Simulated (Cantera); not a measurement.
An isothermal, constant-pressure homogeneous reactor starts with 2.40 % CH4, 95.9 % H2, 0.834 % CO2, 0.882 % N2, at 1625 K and 12.8 Torr.

Detailed kinetics in Cantera: GRI-Mech 3.0 (53 species, 325 reactions). GRI-Mech 3.0 stops at C3 and has no aromatics, soot or wall deposition, so with more carbon than oxygen in the feed, carbon stays in small species such as C2H2 where larger ones or solid carbon would form. Radical loss at walls, strong at low pressure, is not modelled.

x: mole fraction; the columns are a selection and need not sum to one.

| t (s) | x CH4 | x H2 | x CO2 | x CH2O | x HO2 | x C2H2 | x CO |
|---|---|---|---|---|---|---|---|
| 2.00e-6 | 0.0240 | 0.959 | 0.00834 | <1e-12 | <1e-12 | <1e-12 | <1e-12 |
| 7.87e-6 | 0.0240 | 0.959 | 0.00834 | <1e-12 | <1e-12 | <1e-12 | 4.56e-12 |
| 3.10e-5 | 0.0240 | 0.959 | 0.00834 | <1e-12 | <1e-12 | <1e-12 | 7.45e-11 |
| 0.000122 | 0.0240 | 0.959 | 0.00834 | <1e-12 | <1e-12 | <1e-12 | 1.27e-9 |
| 0.000479 | 0.0240 | 0.959 | 0.00834 | <1e-12 | <1e-12 | <1e-12 | 2.11e-8 |
| 0.00189 | 0.0240 | 0.959 | 0.00834 | 5.71e-12 | <1e-12 | 1.82e-12 | 3.34e-7 |
| 0.00742 | 0.0240 | 0.959 | 0.00834 | 3.03e-10 | <1e-12 | 5.46e-10 | 5.20e-6 |
| 0.0292 | 0.0239 | 0.959 | 0.00826 | [?] | <1e-12 | [?] | [?] |
| 0.115 | 0.0237 | 0.958 | 0.00727 | 1.68e-8 | <1e-12 | 5.24e-5 | 0.00107 |
| 0.452 | 0.0217 | 0.954 | 0.00276 | 1.33e-8 | <1e-12 | 0.000943 | 0.00557 |
| 1.78 | 0.0160 | 0.954 | 6.55e-5 | 6.12e-9 | <1e-12 | 0.00376 | 0.00825 |
| 7.00 | 0.00754 | 0.959 | 2.25e-5 | 3.01e-9 | <1e-12 | 0.00787 | 0.00836 |

Question: What belongs in the gaps?

Answer: 
- 0.0292, x CH2O: 5.04e-9
- 0.0292, x C2H2: 2.17e-7
- 0.0292, x CO: 7.98e-5
